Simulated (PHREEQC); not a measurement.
Part of a PHREEQC output (ion-association model, phreeqc.dat) (species under 1e-09 mol/kgw left out):

```
Initial solution 1.

-----------------------------Solution composition------------------------------

	Elements           Molality       Moles

	Cl                2.400e-03   2.400e-03
	F                 2.100e-01   2.100e-01
	N(-3)             1.000e-01   1.000e-01
	Na                2.400e-03   2.400e-03

----------------------------Description of solution----------------------------

                                       pH  =   3.004      Charge balance
                                       pe  =   4.000
    Specific Conductance (µS/cm,  25°C)  = 10270
                        Density (g/cm³)  =   0.99970
                               Volume (L)  =   1.00635
                        Activity of water  =   0.995
                 Ionic strength (mol/kgw)  =   1.035e-01
                       Mass of water (kg)  =   1.000e+00
                 Total alkalinity (eq/kg)  =  -1.100e-01
                       Temperature (°C)  =  25.00
                  Electrical balance (eq)  =   6.428e-16
 Percent error, 100*(Cat-|An|)/(Cat+|An|)  =   0.00
                               Iterations  =   8
                                  Total H  = 1.115224e+02
                                  Total O  = 5.550622e+01

----------------------------Distribution of species----------------------------

                                               Log       Log       Log    mole V
   Species          Molality    Activity  Molality  Activity     Gamma  cm³/mol

   H+              1.201e-03   9.898e-04    -2.920    -3.004    -0.084      0.00
   H2O             5.551e+01   9.950e-01     1.744    -0.002     0.000     18.07
Cl            2.400e-03
   Cl-             2.400e-03   1.834e-03    -2.620    -2.737    -0.117     18.34
F             2.100e-01
   HF              8.416e-02   8.619e-02    -1.075    -1.065     0.010     12.50
   F-              7.650e-02   5.806e-02    -1.116    -1.236    -0.120     -1.04
   HF2-            2.464e-02   1.920e-02    -1.608    -1.717    -0.108     22.33
   NaF             5.979e-05   6.123e-05    -4.223    -4.213     0.010      7.26
N(-3)         1.000e-01
   NH4+            1.000e-01   7.416e-02    -1.000    -1.130    -0.130     18.18
   NH3             4.169e-08   4.270e-08    -7.380    -7.370     0.010     24.42
Na            2.400e-03
   Na+             2.340e-03   1.833e-03    -2.631    -2.737    -0.106     -1.09
   NaF             5.979e-05   6.123e-05    -4.223    -4.213     0.010      7.26

------------------------------Saturation indices-------------------------------

  Phase               SI** log IAP   log K(298 K,   1 atm)

  H2(g)           -14.06    -17.16   -3.10  H2
  H2O(g)           -1.50     -0.00    1.50  H2O
  Halite           -7.04     -5.47    1.57  NaCl
  NH3(g)           -9.17     -7.37    1.80  NH3
  O2(g)           -55.17    -58.07   -2.89  O2

**For a gas, SI = log10(fugacity). Fugacity = pressure * phi / 1 atm.
  For ideal gases, phi = 1.
```

Problem. What share of the F does its main species hold, and what mean charge does dissolved F carry?

Solution. HF holds 40 % of the F; over all its species the charge per F is -0.48.

No solid was allowed to form. Complexes and solids missing from the database can't appear. Rows of some solids may be left out of the saturation table. The pe isn't typed and stays at its default of 4, so the indices of metals, sulfur and redox gases mean little. The printed conductance leaves out ions that have no diffusion coefficient in the database.
